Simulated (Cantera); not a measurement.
Input: 1 mol Si₂H₆, a varied amount of CO₂, at 10.0 mbar.

Cantera equilibrium calculation (NASA polynomials, part measured and part estimated; ideal gas, pure solids and liquids). Candidate condensed phases: C, C₆H₆, C₇H₈, C₈H₁₈, H₂O, Si, SiC, SiO₂; 123 gas species. The feed counts by its element totals alone. Mutual solubility and eutectic melting of coexisting phases are not modelled. The tables hold silica as quartz up to 1696 K and as liquid above; real silica turns to tridymite and cristobalite and melts near 1996 K. The numbers say what is thermodynamically allowed, not how fast it happens.

What condenses at these points (T in K, n(CO₂) in mol): (1500, 1.4); (1275, 1.4); (1875, 1.4); (1350, 5.6); (1275, 2.2); (1950, 1.4); (1500, 0.15); (1950, 0.23)?


| T (K) | n(CO₂) in mol | condensed phases | Si condensed (%) |
|---|---|---|---|
| 1500 | 1.4 | SiC + SiO₂ | 98.1 |
| 1275 | 1.4 | C + SiC + SiO₂ | 100.0 |
| 1875 | 1.4 | SiC | 14.9 |
| 1350 | 5.6 | SiO₂ | 100.0 |
| 1275 | 2.2 | C + SiO₂ | 100.0 |
| 1950 | 1.4 | SiC | 14.8 |
| 1500 | 0.15 | Si + SiC + SiO₂ | 91.8 |
| 1950 | 0.23 | Si + SiC | 81.1 |
